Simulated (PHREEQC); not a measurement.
A PHREEQC input (ion-association model, wateq4f.dat):

```
SOLUTION 1
  temp 25
  units mg/L
  pH 6.87
  pe -1.3
  Na 1.07
  K 5
  Ca 0.35
  Mg 0.293
  Cl 0.663
  S(6) 6.45 as SO4
  Alkalinity 3.86 as HCO3
  Ba 0.028
  F 0.000618
END
USE solution 1
EQUILIBRIUM_PHASES 1
  Fluorite 0 0
  Quartz 0 0.5
  CO2(g) 2.5 10
END
```

The run finishes without an error or a warning.

Its last state differs from that of the intended input:

```
quantity                   as run  intended
------------------------  -------  --------
pH                           2.72      6.12
ionic strength (mol/kgw)  0.00228  0.000304
HCO3- (mol/kgw)           0.00206   6.40e-5
MgSO4 (mol/kgw)           1.05e-7   1.59e-7
CaSO4 (mol/kgw)           6.46e-8   9.81e-8
KSO4- (mol/kgw)           4.21e-8   5.54e-8
SI of Barite (BaSO4)        -1.15     -0.98
```

One thing in the input isn't as intended. What explains the difference?

One answer among several that fit: The fault: the CO2 pressure typed with the wrong sign of its logarithm. The line should read `CO2(g) -2.5` where the input has `CO2(g) 2.5`.
